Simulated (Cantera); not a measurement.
A Cantera script and what it prints.

```python
import numpy as np
import cantera as ct

gas_names = """
    C CF CF2 CF3 CF4 CH CHF3 CH2 CH2F2 CH3 CH3F CH4 C2 C2F2 C2F4 C2H C2HF C2H2,acetylene C2H2,vinylidene
    C2H3,vinyl C2H4 C2H5 C2H6 C3 C3H3,propargyl C3H4,allene C3H4,propyne C3H4,cyclo- C3H5,allyl
    C3H6,propylene C3H6,cyclo- C3H7,n-propyl C3H7,i-propyl C3H8 C4 C4H2 C4H4,1,3-cyclo- C4H6,butadiene
    C4H6,2-butyne C4H6,cyclo- C4H8,1-butene C4H8,cis2-buten C4H8,tr2-butene C4H8,isobutene C4H8,cyclo-
    C4H9,n-butyl C4H9,i-butyl C4H9,s-butyl C4H9,t-butyl C4H10,isobutane C4H10,n-butane C5 C5H6,1,3cyclo-
    C5H8,cyclo- C5H10,1-pentene C5H10,cyclo- C5H11,pentyl C5H11,t-pentyl C5H12,n-pentane C5H12,i-pentane
    CH3C(CH3)2CH3 C6H2 C6H5,phenyl C6H6 C6H10,cyclo- C6H12,1-hexene C6H12,cyclo- C6H13,n-hexyl
    C7H7,benzyl C7H8 C7H14,1-heptene C7H15,n-heptyl C7H16,n-heptane C8H8,styrene C8H10,ethylbenz
    C8H16,1-octene C8H17,n-octyl C8H18,isooctane C8H18,n-octane C9H19,n-nonyl C10H8,naphthale
    C10H21,n-decyl C12H9,o-bipheny C12H10,bipheny F F2 H HF H2 H2F2 H3F3 H4F4 H5F5 H6F6 H7F7
""".split()
cond_names = """
    C(gr) C6H6(L) C7H8(L) C8H18(L),n-octa
""".split()


def load(file, names, dense=False):
    # The tables refer to 1 bar. Condensed volumes are neglected.
    table = {s.name: s for s in ct.Species.list_from_file(file)}
    out = []
    for n in names:
        d = dict(table[n].input_data)
        d["thermo"] = dict(d["thermo"], **{"reference-pressure": 1e5})
        if dense:
            d["equation-of-state"] = {"model": "constant-volume", "density": "1e6 g/cm^3"}
        out.append(ct.Species.from_dict(d))
    return out


gas = ct.Solution(thermo="ideal-gas", species=load("nasa_gas.yaml", gas_names))
cond = {s.name: ct.Solution(thermo="fixed-stoichiometry", species=[s], name=s.name)
        for s in load("nasa_condensed.yaml", cond_names, dense=True)}
atoms = {
    'C2F6': {'C': 2, 'F': 6},
    'H2': {'H': 2},
    'F2': {'F': 2},
}
top_T = {'C(gr)': 4500}  # K; cautious upper limits of use, not melting points


def equilibrate(T, P, feed):
    n = {}
    for name, mol in feed.items():
        for a, k in atoms[name].items():
            n[a] = n.get(a, 0.0) + k * mol
    gas.TPX = T, P, n
    mass = sum(n.values()) * gas.mean_molecular_weight
    gas.equilibrate("TP")
    valid = [c for c in cond.values() if c.min_temp <= T <= top_T.get(c.name, c.max_temp)]
    mix = ct.Mixture([(gas, mass / gas.mean_molecular_weight)] + [(c, 0.0) for c in valid])
    mix.T, mix.P = T, P
    mix.equilibrate("TP", solver="vcs", rtol=1e-11, max_steps=5000)
    return mix


results = []
feed = {'C2F6': 1, 'H2': 1.1, 'F2': 0.047}  # mol
P = 100000  # Pa
for T in [1900, 1975, 2050, 2125, 2200, 2275, 2350, 2425, 2500, 2575, 2650, 2725]:
    mix = equilibrate(T, P, feed)
    results.append((T, P, feed, dict(zip(mix.species_names, mix.species_moles))))
    x = sorted(zip(gas.X, gas.species_names), reverse=True)
    print(f"T = {T:g} K  P = {P:g} Pa  gas = {mix.phase_moles(0):.4g} mol")
    print("   x: " + "  ".join(f"{s} {v:.3e}" for v, s in x if v > 1e-05))
    print("   condensed (mol): " + ("  ".join(f"{mix.phase(i).name} {mix.phase_moles(i):.4g}"
          for i in range(1, mix.n_phases) if mix.phase_moles(i) > 1e-12) or "none"))
```

Output:

```
T = 1900 K  P = 100000 Pa  gas = 3.179 mol
   x: HF 6.921e-01  CF4 3.044e-01  CF2 2.570e-03  CF3 5.838e-04  F 3.077e-04  CHF3 3.525e-05
   condensed (mol): C(gr) 1.022
T = 1975 K  P = 100000 Pa  gas = 3.184 mol
   x: HF 6.910e-01  CF4 3.024e-01  CF2 4.971e-03  CF3 9.976e-04  F 6.581e-04  CHF3 3.904e-05
   condensed (mol): C(gr) 1.018
T = 2050 K  P = 100000 Pa  gas = 3.192 mol
   x: HF 6.891e-01  CF4 2.988e-01  CF2 9.124e-03  CF3 1.631e-03  F 1.330e-03  CHF3 4.277e-05
   condensed (mol): C(gr) 1.012
T = 2125 K  P = 100000 Pa  gas = 3.207 mol
   x: HF 6.859e-01  CF4 2.930e-01  CF2 1.596e-02  CF3 2.558e-03  F 2.551e-03  CHF3 4.627e-05  CF 2.113e-05
   condensed (mol): C(gr) 1.001
T = 2200 K  P = 100000 Pa  gas = 3.231 mol
   x: HF 6.808e-01  CF4 2.839e-01  CF2 2.665e-02  F 4.668e-03  CF3 3.850e-03  CF 5.293e-05  CHF3 4.935e-05
   condensed (mol): C(gr) 0.9839
T = 2275 K  P = 100000 Pa  gas = 3.268 mol
   x: HF 6.732e-01  CF4 2.703e-01  CF2 4.257e-02  F 8.168e-03  CF3 5.555e-03  CF 1.240e-04  CHF3 5.169e-05  C2F4 1.205e-05
   condensed (mol): C(gr) 0.9586
T = 2350 K  P = 100000 Pa  gas = 3.323 mol
   x: HF 6.621e-01  CF4 2.512e-01  CF2 6.501e-02  F 1.370e-02  CF3 7.664e-03  CF 2.732e-04  CHF3 5.294e-05  C2F4 1.784e-05  H 1.037e-05
   condensed (mol): C(gr) 0.9227
T = 2425 K  P = 100000 Pa  gas = 3.401 mol
   x: HF 6.468e-01  CF4 2.256e-01  CF2 9.478e-02  F 2.203e-02  CF3 1.007e-02  CF 5.669e-04  CHF3 5.272e-05  C2F4 2.481e-05  H 1.607e-05
   condensed (mol): C(gr) 0.8738
T = 2500 K  P = 100000 Pa  gas = 3.507 mol
   x: HF 6.272e-01  CF4 1.936e-01  CF2 1.315e-01  F 3.400e-02  CF3 1.250e-02  CF 1.110e-03  CHF3 5.072e-05  C2F4 3.209e-05  H 2.436e-05  C2F2 1.347e-05
   condensed (mol): C(gr) 0.8115
T = 2575 K  P = 100000 Pa  gas = 3.645 mol
   x: HF 6.035e-01  CF2 1.728e-01  CF4 1.566e-01  F 5.031e-02  CF3 1.456e-02  CF 2.054e-03  CHF3 4.685e-05  C2F4 3.820e-05  H 3.635e-05  C2F2 2.382e-05
   condensed (mol): C(gr) 0.738
T = 2650 K  P = 100000 Pa  gas = 3.811 mol
   x: HF 5.772e-01  CF2 2.142e-01  CF4 1.177e-01  F 7.128e-02  CF3 1.577e-02  CF 3.591e-03  H 5.374e-05  C2F4 4.136e-05  CHF3 4.133e-05  C2F2 3.906e-05
   condensed (mol): C(gr) 0.6604
T = 2725 K  P = 100000 Pa  gas = 3.995 mol
   x: HF 5.506e-01  CF2 2.494e-01  F 9.664e-02  CF4 8.142e-02  CF3 1.578e-02  CF 5.932e-03  H 7.935e-05  C2F2 5.927e-05  C2F4 4.034e-05  CHF3 3.476e-05  C3 1.222e-05
   condensed (mol): C(gr) 0.5904
```

Equilibrium computed with Cantera from the NASA thermochemical tables; the gas is ideal and each condensed phase is pure. The feed counts by its element totals alone. The tables' values for C2F4 are old estimates; treat these amounts as uncertain. Gases not in the tables: C2F6 and larger saturated fluorocarbons.
